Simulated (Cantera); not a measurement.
Input (Python, Cantera) and output of one run.

```python
import numpy as np
import cantera as ct

gas_names = """
    C CH CH2 CH3 CH2OH CH3O CH4 CH3OH CN CO CO2 COOH C2 C2H CHCO,ketyl C2H2,acetylene C2H2,vinylidene
    CH2CO,ketene C2H3,vinyl CH3CN CH3CO,acetyl C2H4 C2H4O,ethylen CH3CHO,ethanal CH3COOH (HCOOH)2 C2H5
    C2H6 CH3OCH3 C2H5OH CCN CNC C2N2 C2O C3 C3H3,propargyl C3H4,allene C3H4,propyne C3H4,cyclo-
    C3H5,allyl C3H6,propylene C3H6,cyclo- C3H6O C3H7,n-propyl C3H7,i-propyl C3H8 C3H8O,1propanol
    C3H8O,2propanol C3O2 C4 C4H2 C4H4,1,3-cyclo- C4H6,butadiene C4H6,2-butyne C4H6,cyclo- C4H8,1-butene
    C4H8,cis2-buten C4H8,tr2-butene C4H8,isobutene C4H8,cyclo- (CH3COOH)2 C4H9,n-butyl C4H9,i-butyl
    C4H9,s-butyl C4H9,t-butyl C4H10,isobutane C4H10,n-butane C4N2 C5 C5H6,1,3cyclo- C5H8,cyclo-
    C5H10,1-pentene C5H10,cyclo- C5H11,pentyl C5H11,t-pentyl C5H12,n-pentane C5H12,i-pentane
    CH3C(CH3)2CH3 C6H2 C6H5,phenyl C6H5O,phenoxy C6H6 C6H5OH,phenol C6H10,cyclo- C6H12,1-hexene
    C6H12,cyclo- C6H13,n-hexyl C7H7,benzyl C7H8 C7H8O,cresol C7H14,1-heptene C7H15,n-heptyl
    C7H16,n-heptane C8H8,styrene C8H10,ethylbenz C8H16,1-octene C8H17,n-octyl C8H18,isooctane
    C8H18,n-octane C9H19,n-nonyl C10H8,naphthale C10H21,n-decyl C12H9,o-bipheny C12H10,bipheny Cu CuO
    Cu2 H HCN HCO HCCN HNC HNCO HNO HNO2 HNO3 HO2 H2 HCHO,formaldehy HCOOH H2O H2O2 N NCO NH NH2 NH3
    NH2OH NO NO2 NO3 N2 N2H2 N2H4 N2O O OH O2 O3
""".split()
cond_names = """
    C(gr) C6H6(L) C7H8(L) C8H18(L),n-octa Cu(cr) Cu(L) CuO(s) CuO2H2(s) Cu2O(s) Cu2O(L) H2O(s) H2O(L)
""".split()


def load(file, names, dense=False):
    # The tables refer to 1 bar. Condensed volumes are neglected.
    table = {s.name: s for s in ct.Species.list_from_file(file)}
    out = []
    for n in names:
        d = dict(table[n].input_data)
        d["thermo"] = dict(d["thermo"], **{"reference-pressure": 1e5})
        if dense:
            d["equation-of-state"] = {"model": "constant-volume", "density": "1e6 g/cm^3"}
        out.append(ct.Species.from_dict(d))
    return out


gas = ct.Solution(thermo="ideal-gas", species=load("nasa_gas.yaml", gas_names))
cond = {s.name: ct.Solution(thermo="fixed-stoichiometry", species=[s], name=s.name)
        for s in load("nasa_condensed.yaml", cond_names, dense=True)}
atoms = {
    'Cu': {'Cu': 1},
    'NH3': {'N': 1, 'H': 3},
    'CO': {'C': 1, 'O': 1},
}
top_T = {'C(gr)': 4500, 'CuO(s)': 1390}  # K; cautious upper limits of use, not melting points


def equilibrate(T, P, feed):
    n = {}
    for name, mol in feed.items():
        for a, k in atoms[name].items():
            n[a] = n.get(a, 0.0) + k * mol
    gas.TPX = T, P, n
    mass = sum(n.values()) * gas.mean_molecular_weight
    gas.equilibrate("TP")
    valid = [c for c in cond.values() if c.min_temp <= T <= top_T.get(c.name, c.max_temp)]
    mix = ct.Mixture([(gas, mass / gas.mean_molecular_weight)] + [(c, 0.0) for c in valid])
    mix.T, mix.P = T, P
    mix.equilibrate("TP", solver="vcs", rtol=1e-11, max_steps=5000)
    return mix


results = []
feed = {'Cu': 1, 'NH3': 1.6, 'CO': 26}  # mol
T = 1850  # K
P = 101325  # Pa
mix = equilibrate(T, P, feed)
results.append((T, P, feed, dict(zip(mix.species_names, mix.species_moles))))
print(gas.report(threshold=0.001))
for i in range(1, mix.n_phases):
    print(f"{mix.phase(i).name:16s} {mix.phase_moles(i):12.5e} mol")
```

It prints:

```
       temperature   1850 K
          pressure   1.0133e+05 Pa
           density   0.17069 kg/m^3
  mean mol. weight   25.911 kg/kmol
   phase of matter   gas

                          1 kg             1 kmol
                     ---------------   ---------------
          enthalpy       -1.8149e+06       -4.7025e+07  J
   internal energy       -2.4085e+06       -6.2407e+07  J
           entropy              9774        2.5326e+05  J/K
    Gibbs function       -1.9897e+07       -5.1555e+08  J
 heat capacity c_p            1381.6             35800  J/K
 heat capacity c_v            1060.7             27485  J/K

                      mass frac. Y      mole frac. X     chem. pot. / RT
                     ---------------   ---------------   ---------------
                CO           0.96141           0.88938            -34.73
                H2         0.0063737          0.081921           -21.724
                N2          0.029514          0.027299           -30.268
     [ +136 minor]         0.0027005         0.0014046

C(gr)             0.00000e+00 mol
Cu(L)             9.72478e-01 mol
Cu2O(L)           0.00000e+00 mol
```

Method: chemical equilibrium by Gibbs-energy minimisation in Cantera with the NASA 1993 tables (ideal gas, pure condensed phases).
